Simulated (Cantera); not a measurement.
Standard-state values (1 bar) from the NASA 1993 polynomials, evaluated with Cantera. Values are per mole of reaction as written; species without (g) are pure solids or liquids, kept so even where they would boil at 1 bar.

3 Cr₂O₃ + 6 NO₂(g) → 6 CrN + 7 O₃(g), with ΔH° = 3488.9 kJ and ΔS° = 215.9 J/K at 300 K.

Q: How far is the shortcut ΔG° ≈ ΔH°(300 K) − T·ΔS°(300 K) from the full temperature-dependent value at 900, 1000, 1100, 1200, 1300 K?

A: 
```csv
T (K),shortcut (kJ),full (kJ),difference (kJ),difference in log10 K
900,3294.6,3289.6,5.1,-0.30
1000,3273.1,3266.4,6.6,-0.35
1100,3251.5,3243.2,8.3,-0.39
1200,3229.9,3219.9,10.0,-0.43
1300,3208.3,3196.6,11.7,-0.47
```
The shortcut ignores the heat-capacity change of the reaction.
